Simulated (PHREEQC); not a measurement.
Part of a PHREEQC output (ion-association model, phreeqc.dat) (species under 1e-09 mol/kgw left out):

```
Initial solution 1.

-----------------------------Solution composition------------------------------

	Elements           Molality       Moles

	F                 1.311e-01   1.311e-01
	Na                5.100e-04   5.100e-04
	S(6)              4.500e-05   4.500e-05
	Si                9.600e-05   9.600e-05

----------------------------Description of solution----------------------------

                                       pH  =   1.978      Charge balance
                                       pe  =   4.000
    Specific Conductance (µS/cm,  25°C)  = 4196
                        Density (g/cm³)  =   0.99817
                               Volume (L)  =   1.00448
                        Activity of water  =   0.998
                 Ionic strength (mol/kgw)  =   1.222e-02
                       Mass of water (kg)  =   1.000e+00
                 Total alkalinity (eq/kg)  =  -1.307e-01
                       Temperature (°C)  =  25.00
                  Electrical balance (eq)  =   1.382e-18
 Percent error, 100*(Cat-|An|)/(Cat+|An|)  =   0.00
                               Iterations  =  18
                                  Total H  = 1.111427e+02
                                  Total O  = 5.550640e+01

----------------------------Distribution of species----------------------------

                                               Log       Log       Log    mole V
   Species          Molality    Activity  Molality  Activity     Gamma  cm³/mol

   H+              1.159e-02   1.051e-02    -1.936    -1.978    -0.042      0.00
   H2O             5.551e+01   9.976e-01     1.744    -0.001     0.000     18.07
F             1.311e-01
   HF              1.150e-01   1.154e-01    -0.939    -0.938     0.001     12.50
   F-              8.212e-03   7.318e-03    -2.086    -2.136    -0.050     -1.24
   HF2-            3.626e-03   3.240e-03    -2.441    -2.490    -0.049     22.14
   SiF6-2          9.600e-05   6.186e-05    -4.018    -4.209    -0.191     42.87
   NaF             1.910e-06   1.915e-06    -5.719    -5.718     0.001      7.26
Na            5.100e-04
   Na+             5.080e-04   4.548e-04    -3.294    -3.342    -0.048     -1.36
   NaF             1.910e-06   1.915e-06    -5.719    -5.718     0.001      7.26
   NaSO4-          4.234e-08   3.799e-08    -7.373    -7.420    -0.047     14.42
S(6)          4.500e-05
   SO4-2           2.589e-05   1.667e-05    -4.587    -4.778    -0.191     14.81
   HSO4-           1.906e-05   1.703e-05    -4.720    -4.769    -0.049     40.35
   NaSO4-          4.234e-08   3.799e-08    -7.373    -7.420    -0.047     14.42
Si            9.600e-05
   SiF6-2          9.600e-05   6.186e-05    -4.018    -4.209    -0.191     42.87

------------------------------Saturation indices-------------------------------

  Phase               SI** log IAP   log K(298 K,   1 atm)

  Chalcedony      -10.11    -13.66   -3.55  SiO2
  H2(g)           -12.01    -15.11   -3.10  H2
  H2O(g)           -1.50     -0.00    1.50  H2O
  O2(g)           -59.28    -62.17   -2.89  O2
  Quartz           -9.68    -13.66   -3.98  SiO2
  SiO2(a)         -10.95    -13.66   -2.71  SiO2

**For a gas, SI = log10(fugacity). Fugacity = pressure * phi / 1 atm.
  For ideal gases, phi = 1.
```

Problem. What share of the F does its main species hold, and what mean charge does dissolved F carry?

Solution. HF holds 88 % of the F; over all its species the charge per F is -0.09.

This is a speciation only: nothing precipitates in the calculation. Complexes and solids missing from the database can't appear. SiF6-2 is the database's only silicon fluoride. Rows of some solids may be left out of the saturation table. The pe isn't typed and stays at its default of 4, so the indices of metals, sulfur and redox gases mean little. The printed conductance leaves out ions that have no diffusion coefficient in the database.
